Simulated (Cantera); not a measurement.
Feed: 1 mol CHF3, 0.14 mol HCl, 0.12 mol H2, at 2500 K and 0.0113 Torr.

Equilibrium computed with Cantera from the NASA thermochemical tables; the gas is ideal and each condensed phase is pure. Candidate condensed phases: C, C6H6, C7H8, C8H18; 118 gas species. The numbers say what is thermodynamically allowed, not how fast it happens.

Base state: F 0.503, HF 0.334, H 0.0585, Cl 0.0398, C3 0.0331, CF 0.0164, C 0.0111, C2 0.00305 (mole fractions); condensed: C(graphite).

Task: What changes in the equilibrium state with this change: H2 from 0.12 to 2.8 mol?

Result: 
```
species             before     after
----------------  --------  --------
H                   0.0585     0.533
HF                   0.334     0.336
F                    0.503    0.0555
Cl                  0.0398    0.0180
CF                  0.0164   0.00181
C                   0.0111    0.0111
C3                  0.0331    0.0331
H2                 8.13e-5   0.00675
C2H2 (acetylene)   8.79e-7   7.31e-5
CF2               0.000431   5.25e-6
C2H                4.55e-5  0.000414
HCl                7.82e-5  0.000323
C(graphite), mol     0.529    0.0852
```

Task: What changes in the equilibrium state with this change: CHF3 replaced by CH3Cl?

Result: 
| species | before | after |
|---|---|---|
| H | 0.0585 | 0.696 |
| Cl | 0.0398 | 0.239 |
| C3 | 0.0331 | 0.0331 |
| F | 0.503 | 0 |
| HF | 0.334 | 0 |
| CF | 0.0164 | 0 |
| H2 | 8.13e-5 | 0.0115 |
| C | 0.0111 | 0.0111 |
| CF2 | 0.000431 | 0 |
| C2H2 (acetylene) | 8.79e-7 | 0.000124 |
| HCl | 7.82e-5 | 0.00558 |
| C(graphite), mol | 0.529 | 0.448 |

Task: What changes in the equilibrium state with this change: HCl from 0.14 to 1.1 mol?

Result: 
```
species             before     after
----------------  --------  --------
HF                   0.334     0.349
F                    0.503     0.250
Cl                  0.0398     0.222
H                   0.0585     0.123
CF                  0.0164   0.00816
C                   0.0111    0.0111
C3                  0.0331    0.0331
HCl                7.82e-5  0.000915
H2                 8.13e-5  0.000359
CF2               0.000431  0.000106
C(graphite), mol     0.529     0.379
```
